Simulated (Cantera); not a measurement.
## Dilute partial oxidation

An isothermal, constant-pressure homogeneous reactor starts with 2.40 % C2H4, 1.44 % O2, 96.2 % N2, equivalence ratio 5.0, at 1573 K and 740000 Pa.

Cantera simulation using GRI-Mech 3.0 (53 species, 325 reactions); the numbers are that mechanism's predictions, not measurements. GRI-Mech 3.0 was tuned for natural gas; its chemistry of ethylene as a main component is partial and can be far from experiment. GRI-Mech 3.0 stops at C3 and has no aromatics, soot or wall deposition, so with more carbon than oxygen in the feed, carbon stays in small species such as C2H2 where larger ones or solid carbon would form.

```csv
t (s),x C2H4,x O2,x HO2,x CH3,x H,x CH2CO
2.00e-6,0.0240,0.0144,2.49e-8,4.26e-8,4.77e-8,6.98e-8
5.79e-6,0.0240,0.0144,1.70e-6,2.94e-6,2.33e-6,4.89e-6
1.68e-5,0.0146,0.00884,4.31e-5,0.000390,0.000195,0.00179
4.85e-5,0.00757,0.00391,6.86e-6,0.000178,5.72e-5,0.00141
0.000140,0.00423,0.00195,1.89e-6,9.19e-5,2.81e-5,0.000733
0.000406,0.00199,0.000950,5.80e-7,4.78e-5,1.47e-5,0.000272
0.00118,0.000777,0.000440,1.71e-7,2.45e-5,7.55e-6,7.34e-5
0.00340,0.000347,0.000173,4.31e-8,1.31e-5,3.98e-6,1.76e-5
0.00985,0.000264,4.20e-5,7.39e-9,8.25e-6,2.49e-6,3.98e-6
0.0285,0.000260,2.15e-6,3.37e-10,6.78e-6,2.12e-6,1.30e-6
0.0825,0.000268,5.70e-10,<1e-12,6.17e-6,2.15e-6,1.11e-6
0.239,0.000284,<1e-12,<1e-12,5.20e-6,2.25e-6,1.00e-6
0.691,0.000300,<1e-12,<1e-12,4.14e-6,2.37e-6,8.45e-7
2.00,0.000307,<1e-12,<1e-12,3.54e-6,2.49e-6,5.83e-7
```
x: mole fraction; the columns are a selection and need not sum to one.

Equilibrium at this temperature and pressure: C2H4 3.71e-5, O2 <1e-12, HO2 <1e-12, CH3 1.02e-6, H 2.86e-6, CH2CO 1.61e-8 (gas phase only).
